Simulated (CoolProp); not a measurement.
A simple Rankine cycle with acetone: condensing at 316.15 K, boiler at 0.921 MPa, turbine inlet 452.5 K, turbine efficiency 0.6, pump efficiency 0.8, no recuperator. Each further row changes one setting.

Values from CoolProp's reference Helmholtz-energy equation of state, Lemmon 2006. It is a short technical equation, of lower accuracy than the large ones.

```
case                             thermal efficiency (%)  net work (kJ/kg)  heat in (kJ/kg)  turbine exit temperature (K)  volume ratio over the turbine
-------------------------------  ----------------------  ----------------  ---------------  ----------------------------  -----------------------------
as stated                                          12.0              84.1              701                         383.1                           13.9
turbine inlet 472.5 K                               ___              89.6              741                           ___                           13.8
condensing temperature 308.15 K                    12.9              92.9              719                           ___                            ___
boiler pressure 0.645 MPa                          10.7              76.2              712                         394.9                           9.59
turbine efficiency 0.5                              ___               ___              701                         392.1                           14.2
```

Q: Fill in the missing entries.

A: 
- turbine inlet 472.5 K, thermal efficiency (%): 12.1
- turbine inlet 472.5 K, turbine exit temperature (K): 404.7
- condensing temperature 308.15 K, turbine exit temperature (K): 376.8
- condensing temperature 308.15 K, volume ratio over the turbine: 18.7
- turbine efficiency 0.5, thermal efficiency (%): 10.0
- turbine efficiency 0.5, net work (kJ/kg): 69.8
